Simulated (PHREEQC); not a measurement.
Part of a PHREEQC output (ion-association model, phreeqc.dat) (species under 1e-09 mol/kgw left out):

```
Initial solution 1.

-----------------------------Solution composition------------------------------

	Elements           Molality       Moles

	B                 2.137e-02   2.137e-02
	Cu(2)             7.700e-02   7.700e-02
	F                 1.480e-03   1.480e-03
	S(6)              7.700e-02   7.700e-02

----------------------------Description of solution----------------------------

                                       pH  =   3.451      Charge balance
                                       pe  =   4.000
    Specific Conductance (µS/cm,  25°C)  = 7292
                        Density (g/cm³)  =   1.00972
                               Volume (L)  =   1.00388
                        Activity of water  =   0.998
                 Ionic strength (mol/kgw)  =   1.645e-01
                       Mass of water (kg)  =   1.000e+00
                 Total alkalinity (eq/kg)  =  -1.480e-03
                       Temperature (°C)  =  25.00
                  Electrical balance (eq)  =   9.297e-11
 Percent error, 100*(Cat-|An|)/(Cat+|An|)  =   0.00
                               Iterations  =  10
                                  Total H  = 1.110776e+02
                                  Total O  = 5.587813e+01

----------------------------Distribution of species----------------------------

                                               Log       Log       Log    mole V
   Species          Molality    Activity  Molality  Activity     Gamma  cm³/mol

   H+              4.399e-04   3.542e-04    -3.357    -3.451    -0.094      0.00
   H2O             5.551e+01   9.976e-01     1.744    -0.001     0.000     18.07
B             2.137e-02
   H3BO3           2.122e-02   2.203e-02    -1.673    -1.657     0.016     39.23
   BF2(OH)2-       1.111e-04   8.392e-05    -3.954    -4.076    -0.122     (0)
   BF3OH-          2.170e-05   1.638e-05    -4.664    -4.786    -0.122     (0)
   BF4-            1.574e-05   1.188e-05    -4.803    -4.925    -0.122     (0)
   BF(OH)3-        5.825e-06   4.399e-06    -5.235    -5.357    -0.122     (0)
   H2BO3-          4.740e-08   3.579e-08    -7.324    -7.446    -0.122     (0)
Cu(2)         7.700e-02
   Cu+2            4.107e-02   1.425e-02    -1.386    -1.846    -0.460    -25.82
   CuSO4           3.575e-02   3.713e-02    -1.447    -1.430     0.016     13.09
   CuF+            1.722e-04   1.300e-04    -3.764    -3.886    -0.122     (0)
   CuOH+           5.474e-07   4.012e-07    -6.262    -6.397    -0.135     (0)
   Cu2(OH)2+2      2.167e-07   7.044e-08    -6.664    -7.152    -0.488     (0)
   Cu(OH)2         2.273e-09   2.361e-09    -8.643    -8.627     0.016     (0)
F             1.480e-03
   F-              6.939e-04   5.014e-04    -3.159    -3.300    -0.141     -0.96
   HF              2.565e-04   2.664e-04    -3.591    -3.574     0.016     12.50
   CuF+            1.722e-04   1.300e-04    -3.764    -3.886    -0.122     (0)
   BF2(OH)2-       1.111e-04   8.392e-05    -3.954    -4.076    -0.122     (0)
   BF3OH-          2.170e-05   1.638e-05    -4.664    -4.786    -0.122     (0)
   BF4-            1.574e-05   1.188e-05    -4.803    -4.925    -0.122     (0)
   BF(OH)3-        5.825e-06   4.399e-06    -5.235    -5.357    -0.122     (0)
   HF2-            6.787e-07   5.125e-07    -6.168    -6.290    -0.122     22.41
S(6)          7.700e-02
   SO4-2           4.067e-02   1.277e-02    -1.391    -1.894    -0.503     15.92
   CuSO4           3.575e-02   3.713e-02    -1.447    -1.430     0.016     13.09
   HSO4-           5.822e-04   4.396e-04    -3.235    -3.357    -0.122     40.62

------------------------------Saturation indices-------------------------------

  Phase               SI** log IAP   log K(298 K,   1 atm)

  H2(g)           -14.95    -18.05   -3.10  H2
  H2O(g)           -1.50     -0.00    1.50  H2O
  O2(g)           -53.39    -56.28   -2.89  O2

**For a gas, SI = log10(fugacity). Fugacity = pressure * phi / 1 atm.
  For ideal gases, phi = 1.
```

Q: What share of the F does its main species hold, and what mean charge does dissolved F carry?

A: F- holds 47 % of the F; over all its species the charge per F is -0.46.

No solid was allowed to form. Species that the database lacks are ignored. Real BF4- forms and hydrolyses slowly; the run takes it at equilibrium. Rows of some solids may be left out of the saturation table. The pe isn't typed and stays at its default of 4, so the indices of metals, sulfur and redox gases mean little.
